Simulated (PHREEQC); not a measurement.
A solution holds 0.0025 mol NaAsO2, 0.082 mol H3PO4 and 0.0002 mol ZnSO4 per kg of water, at 25 °C. Closed to the air; pH follows from the charge balance.

Model: ion-association model, wateq4f.dat, run in PHREEQC.

Each row changes one thing in this solution. Precipitation was switched off in this run.

| case | pH | ionic strength (mol/kgw) | H3PO4 (mol/kgw) | H2PO4- (mol/kgw) | H4AsO3+ (mol/kgw) | HPO4-2 (mol/kgw) | SI of Arsenolite (As2O3) |
|---|---|---|---|---|---|---|---|
| as made | 1.72 | 0.0247 | 0.0579 | 0.0241 | 2.71e-5 | 1.23e-7 | -3.83 |
| NaAsO2 from 0.0025 to 0.0125 mol/kgw | 1.84 | 0.0298 | 0.0528 | 0.0292 | 0.000105 | 2.02e-7 | -2.42 |
| temperature from 25 to 35 °C | 1.75 | 0.0236 | 0.0590 | 0.0230 | 2.58e-5 | 1.31e-7 | -4.00 |
| ZnSO4 left out | 1.72 | 0.0240 | 0.0580 | 0.0240 | 2.72e-5 | 1.22e-7 | -3.83 |
| 0.0041 mol/kgw NaHCO3 added | 1.77 | 0.0267 | 0.0559 | 0.0261 | 2.45e-5 | 1.50e-7 | -3.82 |
| H3PO4 from 0.082 to 0.123 mol/kgw | 1.61 | 0.0311 | 0.0925 | 0.0305 | 3.53e-5 | 1.27e-7 | -3.83 |
| temperature from 25 to 5 °C | 1.67 | 0.0273 | 0.0553 | 0.0267 | 3.04e-5 | 1.08e-7 | -3.45 |
| ZnSO4 replaced by ZnBr2 at the same molality | 1.72 | 0.0247 | 0.0579 | 0.0241 | 2.72e-5 | 1.22e-7 | -3.83 |
| ZnSO4 from 0.0002 to 0.001 mol/kgw | 1.73 | 0.0272 | 0.0576 | 0.0244 | 2.70e-5 | 1.28e-7 | -3.83 |

H3PO4, which wateq4f.dat lacks, is added to it with the constant of phreeqc.dat. Constants without temperature data keep their 25 °C values here. The database has no phosphate complexes of Zn.
